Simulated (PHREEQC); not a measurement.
## Arsenic or selenium liquor: an equilibrium model

Dissolve 3.2 mmol/kgw NaAsO2 and 6.4 mmol/kgw ZnSO4 at 25 °C. Closed to the air; pH follows from the charge balance.

Computed with PHREEQC (ion-association model, wateq4f.dat).

| Item | Result |
|---|---|
| pH | 8.32 |
| ionic strength | 0.0187 mol/kgw |
| total alkalinity | 3.20 meq/kg |

```
species     molality  activity   log γ
----------  --------  --------  ------
SO4-2        0.00488   0.00289  -0.228
Zn+2         0.00335   0.00202  -0.220
Na+          0.00315   0.00276  -0.058
H3AsO3       0.00274   0.00275   0.002
ZnSO4        0.00136   0.00137   0.002
Zn(OH)2      0.00110   0.00111   0.002
ZnOH+       0.000529  0.000462  -0.058
H2AsO3-     0.000464  0.000406  -0.058
Zn(SO4)2-2   5.50e-5   3.21e-5  -0.234
NaSO4-       4.55e-5   4.00e-5  -0.056
OH-          2.40e-6   2.09e-6  -0.060
Zn(OH)3-     8.34e-7   7.29e-7  -0.058
H+           5.38e-9   4.80e-9  -0.050
HSO4-        1.54e-9   1.35e-9  -0.058
```

No solid was allowed to form. The solution is supersaturated, for example in Zn(OH)2-e, Zn4(OH)6SO4, so a real one may precipitate; this is no full list. Complexes and solids missing from the database can't appear.
